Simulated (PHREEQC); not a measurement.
Part of a PHREEQC output (Pitzer model, pitzer.dat) (species under 1e-09 mol/kgw left out):

```
Initial solution 1.

-----------------------------Solution composition------------------------------

	Elements           Molality       Moles

	B                 1.320e-04   1.320e-04
	C(4)              6.800e-02   6.800e-02
	K                 6.800e-02   6.800e-02
	Na                6.600e-05   6.600e-05

----------------------------Description of solution----------------------------

                                       pH  =   8.286      Charge balance
                                       pe  =   4.000
    Specific Conductance (µS/cm,  10°C)  = 4704
                        Density (g/cm³)  =   1.00432
                               Volume (L)  =   1.00247
                        Activity of water  =   0.998
                 Ionic strength (mol/kgw)  =   6.889e-02
                       Mass of water (kg)  =   1.000e+00
                 Total alkalinity (eq/kg)  =   6.807e-02
                       Total CO2 (mol/kg)  =   6.800e-02
                       Temperature (°C)  =  10.00
                  Electrical balance (eq)  =   1.795e-15
 Percent error, 100*(Cat-|An|)/(Cat+|An|)  =   0.00
                               Iterations  =  11
                         Gamma iterations  =   3
                      Osmotic coefficient  =   0.93352
                         Density of water  =   0.99970
                                  Total H  = 1.110793e+02
                                  Total O  = 5.570986e+01

----------------------------Distribution of species----------------------------

                                                    MacInnes  MacInnes
                                MacInnes       Log       Log       Log    mole V
   Species          Molality    Activity  Molality  Activity     Gamma  cm³/mol

   OH-             6.972e-07   5.668e-07    -6.157    -6.247    -0.090     -4.75
   H+              6.644e-09   5.178e-09    -8.178    -8.286    -0.108      0.00
   H2O             5.551e+01   9.977e-01     1.744    -0.001     0.000     18.02
B             1.320e-04
   B(OH)3          1.160e-04   1.138e-04    -3.936    -3.944    -0.008     37.81
   B(OH)4-         1.603e-05   1.264e-05    -4.795    -4.898    -0.103     (0)
C(4)          6.800e-02
   HCO3-           6.641e-02   5.270e-02    -1.178    -1.278    -0.100     23.52
   CO3-2           8.200e-04   3.231e-04    -3.086    -3.491    -0.405     -5.29
   CO2             7.707e-04   7.761e-04    -3.113    -3.110     0.003     33.66
K             6.800e-02
   K+              6.800e-02   5.435e-02    -1.167    -1.265    -0.097      8.57
Na            6.600e-05
   Na+             6.600e-05   6.246e-05    -4.180    -4.204    -0.024     -2.14

------------------------------Saturation indices-------------------------------

  Phase               SI** log IAP   log K(283 K,   1 atm)

  Borax           -20.08     -7.62   12.46  Na2(B4O5(OH)4):8H2O
  Boric_acid,s     -3.91     -3.94   -0.03  B(OH)3
  CO2(g)           -1.84     -3.11   -1.27  CO2
  H2O(g)           -1.91     -0.00    1.91  H2O
  K2B4O7:4H2O     -15.64     -1.73   13.91  K2B4O7:4H2O
  Kalicinite       -3.10    -13.04   -9.94  KHCO3
  KB5O8:4H2O      -17.37    -12.70    4.67  KB5O8:4H2O
  NaB5O8:5H2O     -21.53    -15.64    5.89  NaB5O8:5H2O
  NaBO2:4H2O       -9.43      0.13    9.57  NaBO2:4H2O
  Nahcolite        -5.24    -15.98  -10.74  NaHCO3
  Natron          -11.08    -11.91   -0.82  Na2CO3:10H2O
  Trona           -16.50    -27.88  -11.38  Na3H(CO3)2:2H2O

**For a gas, SI = log10(fugacity). Fugacity = pressure * phi / 1 atm.
  For ideal gases, phi = 1.
```

### Question
What share of the C does its main species hold, and what mean charge does dissolved C carry?

### Answer
HCO3- holds 98 % of the C; over all its species the charge per C is -1.00.

This is a speciation only: nothing precipitates in the calculation. Complexes and solids missing from the database can't appear. Constants without temperature data keep their 25 °C values here. Rows of some solids may be left out of the saturation table. The pe isn't typed and stays at its default of 4, so the indices of metals, sulfur and redox gases mean little. Solids whose constants lack an enthalpy keep their 25 °C log K in the table.
